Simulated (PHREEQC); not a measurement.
3.9 g of hydrous ferric oxide (600 m²/g; 0.2 weak and 0.005 strong sites per Fe, Dzombak-Morel constants, diffuse double layer) in 1 kg of water with 0.3 mol/kgw of an inert sodium salt, at 25 °C; the pH is set by adding NaOH or the inert anion's acid. Oxygen alone is held at its pressure in air (log pO2 = -0.68). No CO2 enters from the air. Precipitation was switched off in this run.

Base run: PHREEQC, ion-association model, wateq4f.dat. Each further column changes one thing. The table gives surface charge σ (C/m²).

| pH | base | background salt from 0.3 to 0.03 mol/kgw | oxide from 3.9 to 20 g/kgw | 0.025 mol/kgw CdCl2 added |
|---|---|---|---|---|
| 4 | 0.349 | 0.275 | 0.350 | 0.352 |
| 5.33 | 0.231 | 0.127 | 0.233 | 0.241 |
| 6.67 | 0.091 | 0.040 | 0.092 | 0.156 |
| 8 | 0.006 | 0.002 | 0.006 | 0.181 |
| 9.33 | -0.074 | -0.032 | -0.075 | 0.174 |
| 10.67 | -0.205 | -0.109 | -0.207 | 0.115 |
| 12 | -0.339 | -0.266 | -0.341 | 0.022 |

 In at least one series the solution becomes supersaturated in solids that the run did not let form, among them Cd(OH)2, CdOHCl.
